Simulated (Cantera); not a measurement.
Cantera with NASA thermochemical tables; ideal gases at 1 bar, condensed phases pure. Values are per mole of reaction as written; species without (g) are pure solids or liquids, kept so even where they would boil at 1 bar. TiO: taken at fixed stoichiometry.

3 Ti₃O₅ = 5 O₃(g) + 9 Ti, with ΔH° = 8086.5 kJ and ΔS° = 1083.2 J/K at 300 K.

Q: How far is the shortcut ΔG° ≈ ΔH°(300 K) − T·ΔS°(300 K) from the full temperature-dependent value at 873, 973, 1073, 1173, 1273, 1373, 1473, 1573, 1673 K?

A: 
| T (K) | shortcut (kJ) | full (kJ) | difference (kJ) | difference in log10 K | condensed phases |
|---|---|---|---|---|---|
| 873 | 7140.9 | 7203.5 | -62.6 | 3.74 | Ti₃O₅(s), Ti(α) |
| 973 | 7032.6 | 7111.4 | -78.9 | 4.23 | Ti₃O₅(s), Ti(α) |
| 1073 | 6924.3 | 7020.0 | -95.7 | 4.66 | Ti₃O₅(s), Ti(α) |
| 1173 | 6815.9 | 6928.2 | -112.3 | 5.00 | Ti₃O₅(s), Ti(β) |
| 1273 | 6707.6 | 6834.7 | -127.0 | 5.21 | Ti₃O₅(s), Ti(β) |
| 1373 | 6599.3 | 6742.1 | -142.8 | 5.43 | Ti₃O₅(s), Ti(β) |
| 1473 | 6491.0 | 6650.3 | -159.4 | 5.65 | Ti₃O₅(s), Ti(β) |
| 1573 | 6382.7 | 6559.4 | -176.7 | 5.87 | Ti₃O₅(s), Ti(β) |
| 1673 | 6274.3 | 6469.1 | -194.8 | 6.08 | Ti₃O₅(s), Ti(β) |
The shortcut ignores heat capacities and the phase changes listed.
